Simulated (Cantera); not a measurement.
Standard-state values (1 bar) from the NASA 1993 polynomials, evaluated with Cantera. Values are per mole of reaction as written; species without (g) are pure solids or liquids, kept so even where they would boil at 1 bar.

Question: Between 548 and 723 K, where is each reaction favourable under standard conditions?
- C + 2 PbCl₂ → CCl₄(g) + 2 Pb
- Cl₂(g) + Pb(g) → PbCl₂

Answer: 
- C + 2 PbCl₂ → CCl₄(g) + 2 Pb: ΔG° is 536 kJ at 548 K and 510 kJ at 723 K; it stays positive (K < 1). ΔH° is 621 kJ and ΔS° 154 J/K at 723 K.
- Cl₂(g) + Pb(g) → PbCl₂: ΔG° is -413 kJ at 548 K and -370 kJ at 723 K; it stays negative (K > 1). ΔH° is -543 kJ and ΔS° -240 J/K at 723 K.
